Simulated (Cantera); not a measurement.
Cantera run, input and output.

```python
import numpy as np
import cantera as ct

gas = ct.Solution("gri30.yaml")
gas.TPX = 1150, 81000, {'C2H4': 0.0053, 'O2': 0.011, 'N2': 1}
reactor = ct.IdealGasConstPressureReactor(gas, energy="off", clone=False)
net = ct.ReactorNet([reactor])
net.rtol, net.atol = 1e-08, 1e-18
show = ['C2H4', 'O2', 'OH', 'N2O', 'CO', 'H2O']
times = np.geomspace(5e-05, 100, 12)

steps = ct.SolutionArray(gas, extra=["t"])
rows = []
print(f"{'t/s':>10s}{'T/K':>9s}{'P/Pa':>11s}" + "".join(f"{s:>11s}" for s in show))
for t in times:
    while net.time < t:
        t_next = net.step()
        steps.append(gas.state, t=t_next)
    rows.append([np.interp(t, steps.t, y) for y in (steps.T, steps.P, *steps(*show).X.T)])
    print(f"{t:10.3e}{rows[-1][0]:9.1f}{rows[-1][1]:11.4g}" + "".join(f"{x:11.3e}" for x in rows[-1][2:]))
rate = np.gradient(steps.T, steps.t)
print("integrator steps:", len(steps.t))
if steps.T.max() > steps.T[0] + 200:
    print(f"time of steepest temperature rise: {steps.t[rate.argmax()]:.4e} s")
gas.TPX = 1150, 81000, {'C2H4': 0.0053, 'O2': 0.011, 'N2': 1}
gas.equilibrate("TP")
print(f"equilibrium (TP): T = {gas.T:.1f} K  " + "  ".join(f"{s} {gas[s].X[0]:.3e}" for s in show))
```

Output:

```
       t/s      T/K       P/Pa       C2H4         O2         OH        N2O         CO        H2O
 5.000e-05   1150.0    8.1e+04  5.215e-03  1.082e-02  2.165e-14  1.244e-17  1.434e-13  2.957e-14
 1.870e-04   1150.0    8.1e+04  5.215e-03  1.082e-02  1.823e-13  4.818e-17  2.351e-12  8.750e-13
 6.992e-04   1150.0    8.1e+04  5.215e-03  1.082e-02  1.526e-11  5.037e-16  3.037e-10  1.292e-10
 2.615e-03   1150.0    8.1e+04  3.566e-03  8.931e-03  1.718e-05  5.626e-10  1.682e-03  1.239e-03
 9.778e-03   1150.0    8.1e+04  9.860e-04  4.552e-03  2.044e-06  2.616e-09  6.528e-03  4.516e-03
 3.657e-02   1150.0    8.1e+04  1.147e-04  2.067e-03  8.911e-07  6.435e-09  8.353e-03  6.531e-03
 1.367e-01   1150.0    8.1e+04  2.720e-07  3.639e-05  5.793e-08  5.682e-09  7.408e-03  8.169e-03
 5.113e-01   1150.0    8.1e+04  3.956e-07  1.689e-05  1.630e-08  3.758e-09  7.276e-03  8.075e-03
 1.912e+00   1150.0    8.1e+04  2.510e-07  5.822e-06  5.172e-09  1.929e-09  7.117e-03  7.937e-03
 7.151e+00   1150.0    8.1e+04  1.412e-07  1.621e-06  1.435e-09  6.517e-10  6.953e-03  7.781e-03
 2.674e+01   1150.0    8.1e+04  1.036e-07  4.078e-07  3.795e-10  7.968e-11  6.799e-03  7.630e-03
 1.000e+02   1150.0    8.1e+04  9.684e-08  8.944e-08  1.153e-10  6.265e-12  6.650e-03  7.481e-03
integrator steps: 2744
equilibrium (TP): T = 1150.0 K  C2H4 3.928e-19  O2 3.716e-17  OH 4.329e-11  N2O 1.422e-16  CO 5.021e-03  H2O 5.805e-03
```

Detailed kinetics in Cantera: GRI-Mech 3.0 (53 species, 325 reactions). GRI-Mech 3.0 was tuned for natural gas; its chemistry of ethylene as a main component is partial and can be far from experiment.
